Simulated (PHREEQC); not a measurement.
Consider water at 25 °C with 0.25 mol HI and 0.051 mol Na2SO4 per kg of water. It is in equilibrium with CO2 at log p = -2 (atm). Otherwise closed; pH follows from the charge balance.

Computed with PHREEQC (ion-association model, wateq4f.dat).

Precipitation was switched off in this run.

Question: What pH, activity of water does the model give?

Answer: pH 0.79; activity of water 0.990.

Question: In which forms is S present?

Answer: HSO4- 83 %, SO4-2 15 %, NaSO4- 1.9 % of the S.
